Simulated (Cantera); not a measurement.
Input (Python, Cantera) and output of one run.

```python
import numpy as np
import cantera as ct

gas_names = """
    NF3 AL F
""".split()
cond_names = """
    ALN(s)
""".split()


def load(file, names, dense=False):
    # The tables refer to 1 bar. Condensed volumes are neglected.
    table = {s.name: s for s in ct.Species.list_from_file(file)}
    out = []
    for n in names:
        d = dict(table[n].input_data)
        d["thermo"] = dict(d["thermo"], **{"reference-pressure": 1e5})
        if dense:
            d["equation-of-state"] = {"model": "constant-volume", "density": "1e6 g/cm^3"}
        out.append(ct.Species.from_dict(d))
    return out


species = {s.name: s for s in load("nasa_gas.yaml", gas_names) + load("nasa_condensed.yaml", cond_names)}
# Each term lists the table entries of one substance; the one whose range holds T is used.
reactions = {
    'NF3(g) + Al(g) = AlN + 3 F(g)':
        [(-1, ['NF3']), (-1, ['AL']), (1, ['ALN(s)']), (3, ['F'])],
}


def pick(names, T):
    return next(species[n] for n in names if species[n].thermo.min_temp <= T <= species[n].thermo.max_temp)


results = []
for label, terms in reactions.items():
    print(label)
    print("     T/K   dH/kJ  dS/(J/K)   dG/kJ   log10 K")
    for T in [448, 648, 848, 1048, 1248, 1448, 1648]:
        used = [(nu, pick(names, T)) for nu, names in terms]
        dH = sum(nu * s.thermo.h(T) for nu, s in used) / 1e6
        dS = sum(nu * s.thermo.s(T) for nu, s in used) / 1e3
        dG = dH - T * dS / 1e3
        logK = -dG * 1e6 / (ct.gas_constant * T * np.log(10))
        results.append((label, T, dH, dS, dG, logK, [s.name for _, s in used]))
        print(f"{T:8g} {dH:8.1f} {dS:8.1f} {dG:8.1f} {logK:8.2f}")
```

It prints:

```
NF3(g) + Al(g) = AlN + 3 F(g)
     T/K   dH/kJ  dS/(J/K)   dG/kJ   log10 K
     448   -274.6     79.9   -310.4    36.19
     648   -271.2     86.2   -327.0    26.36
     848   -268.5     89.8   -344.7    21.23
    1048   -266.2     92.3   -362.9    18.09
    1248   -264.1     94.1   -381.5    15.97
    1448   -262.1     95.6   -400.5    14.45
    1648   -260.4     96.7   -419.7    13.30
```

Standard-state values (1 bar) from the NASA 1993 polynomials, evaluated with Cantera. Condensed species are held in their standard states even where they would react or evaporate.
